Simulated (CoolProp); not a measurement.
Vapour-liquid equilibrium of R125 (1) + CF3OCH3 (HFE-143m) (2) at 269.7 K; x and y are mole fractions of (1).

Computed with CoolProp (multi-fluid Helmholtz-energy mixture model, Lemmon 2005 and Akasaka 2012; pair parameters Bell 2016).

Task: Give the bubble pressure and the first vapour's composition at x = 0.05, 0.15, 0.85. Is there an azeotrope?

Result: x = 0.05: 242.6 kPa, y = 0.107; x = 0.15: 275.9 kPa, y = 0.289; x = 0.85: 539.6 kPa, y = 0.930. No azeotrope shows between x = 0.05 and 0.95.

Pair parameters are fitted to limited data, so mixtures are less certain than the pure fluids.
